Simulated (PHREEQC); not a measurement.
Solution (20 °C): 0.01 mol HF, 0.021 mol (CH3)4NF and 0.00046 mol KH2PO4 per kg of water. Closed to the air; pH follows from the charge balance.

Model: ion-association model, wateq4f.dat, run in PHREEQC.

This is a speciation only: nothing precipitates in the calculation.

Order these F species by the share of F that they hold, largest first: F-, HF2-, H2F2, HF.

F- (67 %), HF (27 %), HF2- (4.2 %), H2F2 (1.5 %)

The pH is 3.46 and the ionic strength 0.0219 mol/kgw. Species that the database lacks are ignored. (CH3)4N+ isn't in the database: it is added as a free cation with an ion size of 4 Å. H3PO4, which wateq4f.dat lacks, is added to it with the constant of phreeqc.dat.
